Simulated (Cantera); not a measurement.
Charge: 1 mol C2F6, equilibrated at 0.100 bar.

Equilibrium computed with Cantera from the NASA thermochemical tables; the gas is ideal and each condensed phase is pure. Candidate condensed phases: C; 13 gas species. The feed counts by its element totals alone. The tables' values for C2F4 are old estimates; treat these amounts as uncertain. Gases not in the tables: C2F6 and larger saturated fluorocarbons. The numbers say what is thermodynamically allowed, not how fast it happens. All values below are at 2077 °C.

Base state: CF4 0.569, CF2 0.309, F 0.0945, CF3 0.0252, CF 0.00188, C2F4 4.04e-5, C2F2 1.66e-5 (mole fractions); condensed: C(graphite).

Question: What changes in the equilibrium state with this change: pressure from 0.100 bar to 10.0 mbar?

Answer: 
| species | before | after |
|---|---|---|
| CF2 | 0.309 | 0.474 |
| F | 0.0945 | 0.370 |
| CF4 | 0.569 | 0.134 |
| CF3 | 0.0252 | 0.0151 |
| C2F4 | 4.04e-5 | 9.49e-6 |
| CF | 0.00188 | 0.00738 |
| C2F2 | 1.66e-5 | 2.54e-5 |
| C(graphite), mol | 0.228 | 0.0152 |
